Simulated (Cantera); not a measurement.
A perfectly stirred reactor is fed with CH3OH : O2 : N2 = 1 : 2.59 : 10.6 (molar parts), at 310000 Pa; it is adiabatic with a 500 K inlet, and is followed from long to short residence time, starting on the burning branch (τ in s: 0.46, 0.18, 0.074, 0.03, 0.012, 0.0048, 0.0019, 0.00077, 0.00031, 0.00012, 5e-05, 2e-05).

Model: GRI-Mech 3.0 (53 species, 325 reactions), integrated in Cantera. GRI-Mech 3.0 was tuned for natural gas; its chemistry of methanol as a main component is partial and can be far from experiment.

One state of this run: T (K) = 1761; x CH3OH = 1.13e-5; x O2 = 0.0743; x CO = 0.000773; x H2O2 = 2.62e-7; x OH = 0.00109; x NO = 7.58e-6; x CH2O = 8.49e-6. x: mole fraction; the columns are a selection and need not sum to one.

Which value of τ (s) does it belong to?
(A) 0.00077
(B) 0.00012
(C) 0.074
(D) 0.012

D, 0.012
